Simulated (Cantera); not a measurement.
Input: 1 mol C2H4, 0.89 mol O2, 0.33 mol N2, at 2775 °C and 54.8 Torr.

Cantera equilibrium calculation (NASA polynomials, part measured and part estimated; ideal gas, pure solids and liquids). Candidate condensed phases: C, C6H6, C7H8, C8H18, H2O; 136 gas species. Equilibrium is a limit: real reactors are often held back by kinetics, nucleation or transport.

Base state: CO 0.361, H 0.322, H2 0.228, N2 0.0564, HCN 0.0156, C2H2 (acetylene) 0.00651, HNC 0.00305, CN 0.00238 (mole fractions); condensed: gas only.

Task: What changes in the equilibrium state with this change: N2 from 0.33 to 0.17 mol?

Result: 
| species | before | after |
|---|---|---|
| CO | 0.361 | 0.374 |
| H | 0.322 | 0.330 |
| H2 | 0.228 | 0.238 |
| N2 | 0.0564 | 0.0275 |
| HCN | 0.0156 | 0.0122 |
| C2N2 | 2.60e-5 | 1.52e-5 |
| C5 | 1.52e-5 | 2.39e-5 |
| C4H2 | 7.77e-5 | 0.000117 |
